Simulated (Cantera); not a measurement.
Cantera with NASA thermochemical tables; ideal gases at 1 bar, condensed phases pure. Values are per mole of reaction as written; species without (g) are pure solids or liquids, kept so even where they would boil at 1 bar.

MgCO3 + 3 SO3(g) = CS2(g) + 12 O(g) + MgS

```tsv
T (K)	ΔH° (kJ)	ΔS° (J/K)	ΔG° (kJ)	log10 K
398	5071.1	1416.4	4507.4	-591.55
448	5075.4	1426.6	4436.3	-517.24
498	5079.1	1434.4	4364.7	-457.80
548	___	___	___	___
598	___	___	___	___
648	___	___	___	___
698	5088.7	1451.1	4075.9	-305.01
748	5090.2	1453.1	4003.3	-279.55
798	___	___	___	___
848	5092.2	1455.6	3857.8	-237.63
898	5092.8	1456.3	3785.1	-220.16
```

Task: Complete the blanks.

Result: 
- 548, ΔH° (kJ): 5082.1
- 548, ΔS° (J/K): 1440.3
- 548, ΔG° (kJ): 4292.9
- 548, log10 K: -409.18
- 598, ΔH° (kJ): 5084.8
- 598, ΔS° (J/K): 1444.9
- 598, ΔG° (kJ): 4220.7
- 598, log10 K: -368.67
- 648, ΔH° (kJ): 5086.9
- 648, ΔS° (J/K): 1448.4
- 648, ΔG° (kJ): 4148.4
- 648, log10 K: -334.39
- 798, ΔH° (kJ): 5091.3
- 798, ΔS° (J/K): 1454.5
- 798, ΔG° (kJ): 3930.6
- 798, log10 K: -257.28
